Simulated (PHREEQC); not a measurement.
MgCl2 is added in steps, without added water, to 1 kg of water holding 0.024 mol/kgw H2SO4, 0.00076 mol/kgw H4SiO4 and 3.9e-05 mol/kgw CuSO4, at 25 °C. Oxygen is held at 0.21 atm. CO2 from the air is kept out. Solids allowed: SiO2(a). Others were left out.

Base run: PHREEQC, ion-association model, phreeqc.dat. Each further column changes one thing. The table gives pH.

```csv
MgCl2 added (mol),base,H2SO4 replaced by NaHSO4 at the same molality,H4SiO4 from 0.00076 to 7.6e-05 mol/kgw,diluted 100-fold with water,no solid may form
0,1.54,1.90,1.54,3.34,1.54
0.001,1.54,1.90,1.54,3.35,1.54
0.002,1.54,1.90,1.54,3.36,1.54
0.0035,1.54,1.89,1.54,3.36,1.54
0.0045,1.54,1.89,1.54,3.37,1.54
0.0055,1.53,1.89,1.53,3.37,1.53
0.0065,1.53,1.88,1.53,3.37,1.53
0.0075,1.53,1.88,1.53,3.38,1.53
0.0085,1.53,1.88,1.53,3.38,1.53
0.01,1.53,1.87,1.53,3.38,1.53
0.011,1.53,1.87,1.53,3.38,1.53
0.012,1.53,1.87,1.53,3.38,1.53
```

 Solids allowed in the column 'H2SO4 replaced by NaHSO4 at the same molality': SiO2(a), Halite.
